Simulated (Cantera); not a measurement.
Standard-state values (1 bar) from the NASA 1993 polynomials, evaluated with Cantera. Values are per mole of reaction as written; species without (g) are pure solids or liquids, kept so even where they would boil at 1 bar.

Between 300 and 1373 K, where is each reaction favourable under standard conditions?
- 2 Li2O + 4 H(g) + O2(g) → 4 LiOH
- H(g) + LiOH → Li + H2O(g)
- 2 LiOH → Li2O + OH(g) + H(g)


- 2 Li2O + 4 H(g) + O2(g) → 4 LiOH: ΔG° is -1444 kJ at 300 K and -917 kJ at 1373 K; it stays negative (K > 1). ΔH° is -1496 kJ and ΔS° -422 J/K at 1373 K.
- H(g) + LiOH → Li + H2O(g): ΔG° is 7 kJ at 300 K and -23 kJ at 1373 K; it changes sign between 300 and 623 K. ΔH° is -25 kJ and ΔS° -2 J/K at 1373 K.
- 2 LiOH → Li2O + OH(g) + H(g): ΔG° is 553 kJ at 300 K and 333 kJ at 1373 K; it stays positive (K < 1). ΔH° is 562 kJ and ΔS° 167 J/K at 1373 K.
